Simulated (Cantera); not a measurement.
A Cantera script and what it prints.

```python
import numpy as np
import cantera as ct

gas_names = """
    AL ALN ALO ALO2 AL2 AL2O AL2O2 Mg MgN MgO Mg2 N NO NO2 NO3 N2 N2O O O2 O3
""".split()
cond_names = """
    AL(cr) AL(L) ALN(s) AL2O3(a) AL2O3(L) Mg(cr) Mg(L) MgAL2O4(s) MgAL2O4(L) MgO(s) MgO(L)
""".split()


# ... load() reads the species with a 1 bar reference pressure and builds the phases ...
atoms = {
    'Al2O3': {'AL': 2, 'O': 3},
    'MgO': {'Mg': 1, 'O': 1},
    'N2': {'N': 2},
}
top_T = {'ALN(s)': 2750}  # K; cautious upper limits of use, not melting points


# ... equilibrate(T, P, feed) seeds the gas with the atoms and calls Mixture.equilibrate('TP', solver="vcs", rtol=1e-11, max_steps=5000) ...
results = []
T = 2648  # K
P = 10000  # Pa
for m in [1.2, 1.7, 2.2, 2.7, 3.3, 3.8, 4.3, 4.8, 5.3, 5.8, 6.3, 6.9]:
    feed = {'Al2O3': 1, 'MgO': 1.1, 'N2': m}  # mol
    mix = equilibrate(T, P, feed)
    results.append((T, P, feed, dict(zip(mix.species_names, mix.species_moles))))

top = {s: max(r[3][s] / sum(r[3][g] for g in gas_names) for r in results) for s in gas_names}
cols = sorted((s for s in top if top[s] > 1e-05), key=lambda s: -top[s])[:8]
seen = [c for c in cond_names if any(r[3].get(c, 0) > 1e-12 for r in results)]
print("log10 of partial pressures in bar; condensed amounts in mol")
print(f"{'n(N2)':>10s}" + "".join(f"{s[:9]:>10s}" for s in cols + seen))
for T, P, feed, n in results:
    ng = sum(n[g] for g in gas_names)
    print(f"{feed['N2']:10.4g}" + "".join(f"{np.log10(max(n[s] / ng * P / 1e5, 1e-99)):10.3f}" for s in cols)
          + "".join(f"{n.get(c, 0):10.4g}" for c in seen))
```

Result:

```
log10 of partial pressures in bar; condensed amounts in mol
     n(N2)        N2        Mg        O2         O        NO       MgO       ALO MgAL2O4(L    MgO(s)
       1.2    -1.038    -2.321    -2.845    -2.962    -3.083    -3.528    -5.989         1   0.03391
       1.7    -1.038    -2.321    -2.845    -2.962    -3.083    -3.528    -5.989         1  0.006378
       2.2    -1.032    -2.396    -2.940    -3.010    -3.128    -3.650    -5.904         1         0
       2.7    -1.027    -2.477    -3.045    -3.062    -3.177    -3.784    -5.811         1         0
       3.3    -1.022    -2.558    -3.151    -3.115    -3.228    -3.917    -5.718         1         0
       3.8    -1.019    -2.615    -3.228    -3.154    -3.265    -4.012    -5.651    0.9999         0
       4.3    -1.017    -2.665    -3.296    -3.188    -3.298    -4.097    -5.592    0.9999         0
       4.8    -1.016    -2.710    -3.358    -3.219    -3.328    -4.173    -5.539    0.9999         0
       5.3    -1.014    -2.751    -3.415    -3.247    -3.356    -4.242    -5.490    0.9999         0
       5.8    -1.013    -2.788    -3.467    -3.273    -3.381    -4.305    -5.445    0.9999         0
       6.3    -1.012    -2.822    -3.515    -3.297    -3.405    -4.364    -5.404    0.9998         0
       6.9    -1.011    -2.860    -3.569    -3.324    -3.431    -4.428    -5.358    0.9998         0
```

Cantera equilibrium calculation (NASA polynomials, part measured and part estimated; ideal gas, pure solids and liquids). Mutual solubility and eutectic melting of coexisting phases are not modelled. Condensed phases not in the tables: alloys, solid solutions and most ternary compounds.
